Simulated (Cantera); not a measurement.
Input: 1 mol C2F6, 0.71 mol H2, equilibrated at 2398 K and 27000 Pa.

These are equilibrium values from Cantera (NASA tables, ideal gas, pure condensed phases), not measurements of a reactor. Candidate condensed phases: C, C6H6, C7H8, C8H18; 95 gas species. The feed counts by its element totals alone. The tables' values for C2F4 are old estimates; treat these amounts as uncertain. Gases not in the tables: C2F6 and larger saturated fluorocarbons. Rates play no part.

Base state: HF 0.481, CF4 0.277, CF2 0.174, F 0.0519, CF3 0.0144, CF 0.00122, C2F4 2.61e-5, CHF3 2.20e-5 (mole fractions); condensed: C(graphite).

Question: What changes in the equilibrium state with this change: H2 from 0.71 to 1.6 mol?

Answer: 
```csv
species,before,after
HF,0.481,0.752
CF2,0.174,0.103
CF4,0.277,0.0977
CF3,0.0144,0.00658
F,0.0519,0.0400
C2F4,2.61e-5,9.21e-6
H,1.35e-5,2.74e-5
C2F2,1.15e-5,6.85e-6
"C(graphite), mol",0.624,1.11
```

Question: What changes in the equilibrium state with this change: pressure from 27000 Pa to 5.20 Pa?

Answer: 
| species | before | after |
|---|---|---|
| F | 0.0519 | 0.736 |
| HF | 0.481 | 0.235 |
| CF | 0.00122 | 0.0173 |
| CF4 | 0.277 | 8.03e-8 |
| CF3 | 0.0144 | 1.53e-6 |
| CF2 | 0.174 | 0.00674 |
| C2F4 | 2.61e-5 | <1e-9 |
| CHF3 | 2.20e-5 | <1e-9 |
| C3 | 3.51e-7 | 0.00182 |
| C(graphite), mol | 0.624 | 1.82 |

Question: What changes in the equilibrium state with this change: C2F6 replaced by CH3Cl?

Answer: 
| species | before | after |
|---|---|---|
| H2 | 1.99e-7 | 0.609 |
| HCl | 0 | 0.353 |
| H | 1.35e-5 | 0.0237 |
| HF | 0.481 | 0 |
| CF4 | 0.277 | 0 |
| CF2 | 0.174 | 0 |
| F | 0.0519 | 0 |
| CF3 | 0.0144 | 0 |
| Cl | 0 | 0.00978 |
| C2H2 (acetylene) | 1.37e-9 | 0.00421 |
| C(graphite), mol | 0.624 | 0.976 |
